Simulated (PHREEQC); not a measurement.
CaCl2 is added in steps, without added water, to 1 kg of water holding 0.078 mol Na2HAsO4 and 0.048 mol H3PO4, at 25 °C. O2 is buffered at 0.21 atm. No CO2 enters from the air. Solids allowed: Portlandite, Hydroxyapatite, Ca3(AsO4)2:4w, Halite. Others were left out.

Base run: PHREEQC, ion-association model, wateq4f.dat. Each further column changes one thing. The table gives pH.

```
CaCl2 added (mol)  base  Na2HAsO4 replaced by NaH2PO4 at the same molality  H3PO4 left out  temperature from 25 to 60 °C  no solid may form
-----------------  ----  -------------------------------------------------  --------------  ----------------------------  -----------------
0                  6.28                                               2.35            8.88                          6.19               6.28
0.01937            5.56                                               2.30            7.74                          5.37               6.21
0.05813            4.78                                               2.22            7.15                          4.42               6.12
0.0775             4.67                                               2.19            7.00                          4.32               6.10
0.1163             4.56                                               2.14            6.81                          4.21               6.07
0.1356             4.52                                               2.11            6.74                          4.17               6.06
0.1744             4.46                                               2.07            6.63                          4.12               6.06
0.1938             4.43                                               2.05            6.58                          4.10               6.06
0.2325             4.39                                               2.01            6.50                          4.06               6.06
0.2519             4.38                                               1.99            6.47                          4.05               6.06
0.2906             4.35                                               1.96            6.40                          4.02               6.07
0.31               4.33                                               1.94            6.37                          4.01               6.08
```

The ionic strength passes 0.7 mol/kgw, the rough limit of the ion-association models, in part of: base; Na2HAsO4 replaced by NaH2PO4 at the same molality; H3PO4 left out; temperature from 25 to 60 °C; no solid may form. H3PO4, which wateq4f.dat lacks, is added to it with the constant of phreeqc.dat. The database has no arsenate complexes of Ca. Constants without temperature data keep their 25 °C values here. In at least one series the solution becomes supersaturated in solids that the run did not let form, among them Hydroxyapatite. Solids allowed in the column 'Na2HAsO4 replaced by NaH2PO4 at the same molality': Portlandite, Hydroxyapatite, Halite. Solids allowed in the column 'H3PO4 left out': Portlandite, Ca3(AsO4)2:4w, Halite.
